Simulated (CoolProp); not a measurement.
A simple Rankine cycle with diethyl ether: condensing at 309.15 K, boiler at 2.2 MPa, turbine inlet 547 K, turbine efficiency 0.85, pump efficiency 0.8, no recuperator. Each further row changes one setting.

Model: reference Helmholtz-energy equation of state, Thol 2014, in CoolProp.

```
case                             thermal efficiency (%)  net work (kJ/kg)  heat in (kJ/kg)  turbine exit temperature (K)  volume ratio over the turbine
-------------------------------  ----------------------  ----------------  ---------------  ----------------------------  -----------------------------
as stated                                          16.5               134              814                         474.2                           20.2
condensing temperature 301.15 K                    17.6        (withheld)              833                         468.2                           26.7
boiler pressure 1.54 MPa                           14.8               122              825                         484.5                     (withheld)
turbine efficiency 0.75                            14.5               118              814                    (withheld)                           20.5
```

Some entries are withheld; supply them.


- condensing temperature 301.15 K, net work (kJ/kg): 147
- boiler pressure 1.54 MPa, volume ratio over the turbine: 13.8
- turbine efficiency 0.75, turbine exit temperature (K): 481.6
